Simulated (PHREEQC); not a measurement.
Solution (5 °C): 0.0095 mol/kgw CsOH and 0.00015 mol/kgw H4SiO4. Closed to the air; pH follows from the charge balance.

The numbers come from PHREEQC with the ion-association model, wateq4f.dat.

Each row changes one thing in this solution. No solid was allowed to form.

```tsv
case	pH	ionic strength (mol/kgw)	H3SiO4- (mol/kgw)	H4SiO4 (mol/kgw)	SI of Quartz (SiO2)
as made	12.66	0.00951	0.000137	4.07e-7	-2.09
H4SiO4 replaced by K2SiO3 at the same molality	12.67	0.00981	0.000136	3.94e-7	-2.11
0.0093 mol/kgw KF added	12.64	0.0188	0.000136	4.05e-7	-2.09
CsOH replaced by CsI at the same molality	6.96	0.00950	1.01e-7	0.000150	+0.47
CsOH left out	6.96	1.09e-7	?	0.000150	+0.47
diluted 2-fold with water	12.37	0.00475	7.13e-5	?	-2.07
```

Task: Fill in the missing entries.

Result: 
- CsOH left out, H3SiO4- (mol/kgw): 9.17e-8
- diluted 2-fold with water, H4SiO4 (mol/kgw): 4.25e-7

Complexes and solids missing from the database can't appear. Some of these states are supersaturated (in Quartz (slow to form), for instance). At this temperature some constants are extrapolated from 25 °C, and those without enthalpy data are left unchanged. SiF6-2 is the database's only silicon fluoride.
